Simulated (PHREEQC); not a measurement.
Dissolve 2.7 mmol/kgw SrCl2, 180 mmol/kgw Na2SO4 and 0.54 mmol/kgw KCl at 20 °C. Closed to the air; pH follows from the charge balance.

Computed with PHREEQC (ion-association model, phreeqc.dat).

The ionic strength comes out as 0.452 mol/kgw. What activity coefficients do SO4-2, Cl-, K+, Sr+2, Na+ get?

SO4-2 0.22, Cl- 0.66, K+ 0.65, Sr+2 0.27, Na+ 0.72.

This is a speciation only: nothing precipitates in the calculation. Saturation is exceeded, for instance for Celestite; the values hold only as long as no solid forms. Complexes and solids missing from the database can't appear.
